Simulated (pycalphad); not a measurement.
Computed with pycalphad from the COST 507 light-alloy database (1999), at 1 atm. The database dates from 1999; later assessments differ in places, in temperatures and in the compounds included. Diffusion is slow at the low end, where real alloys seldom reach equilibrium.

Task: How does the equilibrium phase assembly of Si-92.07Ti (wt.%) change on cooling from 2600 K to 500 K?

Result: 
```csv
T (K),phases above,phases below
1624.0,liquid,bcc + liquid
1612.9,bcc + liquid,bcc + SI3TI5
1443.2,bcc + SI3TI5,bcc + SITI3
1139.4,bcc + SITI3,hcp + SITI3
```
Changes were sought between steps of 100 K, so a narrower field can be missed.

Database names, with the compositions (at.%) that they take in these runs: SI3TI5: Ti 64 Si 36; SITI3: Ti 75 Si 25.
